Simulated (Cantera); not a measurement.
Reactions in the system B-N-O

Source: NASA polynomial tables (part measured, part estimated), evaluated in Cantera. Values are per mole of reaction as written; species without (g) are pure solids or liquids, kept so even where they would boil at 1 bar.

2 BN + O(g) ⇌ 2 B + N₂O(g)

```
T (K)  ΔH° (kJ)  ΔS° (J/K)  ΔG° (kJ)  log10 K
-----  --------  ---------  --------  -------
300       334.3       41.0     321.9   -56.05
648       334.1       40.7     307.7   -24.80
673       334.0       40.6     306.7   -23.80
698       333.9       40.5     305.7   -22.87
723       333.9       40.5     304.6   -22.01
748       333.8       40.4     303.6   -21.20
773       333.8       40.3     302.6   -20.45
798       333.7       40.2     301.6   -19.74
823       333.6       40.1     300.6   -19.08
```

7 B + 3 NO₂(g) ⇌ 3 BN + 2 B₂O₃(g)

```csv
T (K),ΔH° (kJ),ΔS° (J/K),ΔG° (kJ),log10 K
300,-2527.2,-149.4,-2482.4,432.22
648,-2529.1,-152.8,-2430.1,195.88
673,-2529.4,-153.2,-2426.3,188.31
698,-2529.6,-153.6,-2422.4,181.28
723,-2529.9,-153.9,-2418.6,174.73
748,-2530.2,-154.3,-2414.7,168.62
773,-2530.4,-154.7,-2410.9,162.91
798,-2530.7,-155.0,-2407.0,157.55
823,-2530.9,-155.3,-2403.1,152.52
```

4 BN + 2 NO₂(g) ⇌ 2 B₂O₂(g) + 3 N₂(g)

```csv
T (K),ΔH° (kJ),ΔS° (J/K),ΔG° (kJ),log10 K
300,23.3,520.9,-133.0,23.15
648,28.9,536.1,-318.5,25.68
673,28.6,535.8,-331.9,25.76
698,28.3,535.3,-345.3,25.84
723,28.0,534.8,-358.7,25.91
748,27.6,534.3,-372.1,25.98
773,27.2,533.7,-385.4,26.04
798,26.7,533.1,-398.8,26.10
823,26.2,532.5,-412.1,26.15
```
